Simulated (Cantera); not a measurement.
# Reactions in the system F-O-Sr

Cantera with NASA thermochemical tables; ideal gases at 1 bar, condensed phases pure. Values are per mole of reaction as written; species without (g) are pure solids or liquids, kept so even where they would boil at 1 bar.

3 SrF2 + O3(g) ⇌ 3 SrO + 3 F2(g)

```
T (K)  ΔH° (kJ)  ΔS° (J/K)  ΔG° (kJ)  log10 K  condensed phases
-----  --------  ---------  --------  -------  ----------------
1548     1658.5      216.8    1323.0   -44.64   SrF2(s), SrO(s)
1698     1632.6      200.8    1291.7   -39.74   SrF2(s), SrO(s)
1848     1531.7      143.1    1267.2   -35.82   SrF2(l), SrO(s)
1998     1522.8      138.5    1246.1   -32.58   SrF2(l), SrO(s)
2148     1513.9      134.2    1225.6   -29.80   SrF2(l), SrO(s)
2298     1504.9      130.2    1205.8   -27.41   SrF2(l), SrO(s)
2448     1495.7      126.3    1186.6   -25.32   SrF2(l), SrO(s)
2598     1486.5      122.6    1167.9   -23.48   SrF2(l), SrO(s)
2748     1477.1      119.1    1149.8   -21.85   SrF2(l), SrO(s)
2898     1467.6      115.7    1132.2   -20.41   SrF2(l), SrO(s)
```
